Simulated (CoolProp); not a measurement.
Acetone at 375.43 K and 5.8 MPa is throttled through a valve to 3.63 MPa with no heat exchange. Each further row changes one setting.

Computed with CoolProp (reference Helmholtz-energy equation of state, Lemmon 2006). It is a short technical equation, of lower accuracy than the large ones.

```csv
case,temperature change (K),final density (kg/m³)
as stated,…,697
outlet pressure 1.09 MPa,…,…
outlet pressure 4.72 MPa,…,…
```

Question: Some entries are withheld; supply them.

Answer: 
- as stated, temperature change (K): +0.4
- outlet pressure 1.09 MPa, temperature change (K): +0.8
- outlet pressure 1.09 MPa, final density (kg/m³): 691
- outlet pressure 4.72 MPa, temperature change (K): +0.2
- outlet pressure 4.72 MPa, final density (kg/m³): 699
